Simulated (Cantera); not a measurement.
An adiabatic, constant-pressure homogeneous reactor starts with CH4 : CO : O2 : N2 : CO2 = 1 : 0.49 : 4.32 : 16.2 : 0.5 (molar parts), at 1775 K and 1.00 bar. Integrator tolerance rtol = 1e-08.

Cantera simulation using GRI-Mech 3.0 (53 species, 325 reactions); the numbers are that mechanism's predictions, not measurements.

### Question
What does this change do: O2 4.32 to 2 parts?

### Answer
```tsv
quantity	before	after
time of steepest temperature rise	0.126 ms	0.225 ms
temperature at 2.00 s	2577 K	2561 K
equilibrium temperature	2577 K	2561 K
x(CH4) at 2.00 s	<1e-12 (gas-phase equilibrium <1e-12)	<1e-12 (gas-phase equilibrium <1e-12)
x(CO) at 2.00 s	0.0139 (gas-phase equilibrium 0.0139)	0.0372 (gas-phase equilibrium 0.0372)
x(O2) at 2.00 s	0.0859 (gas-phase equilibrium 0.0859)	0.00671 (gas-phase equilibrium 0.00671)
x(OH) at 2.00 s	0.0130 (gas-phase equilibrium 0.0130)	0.00679 (gas-phase equilibrium 0.00679)
x(CH2O) at 2.00 s	1.29e-11 (gas-phase equilibrium 1.29e-11)	1.23e-10 (gas-phase equilibrium 1.23e-10)
x(H2O2) at 2.00 s	1.91e-7 (gas-phase equilibrium 1.91e-7)	5.54e-8 (gas-phase equilibrium 5.54e-8)
x(CH3) at 2.00 s	<1e-12 (gas-phase equilibrium <1e-12)	<1e-12 (gas-phase equilibrium <1e-12)
```
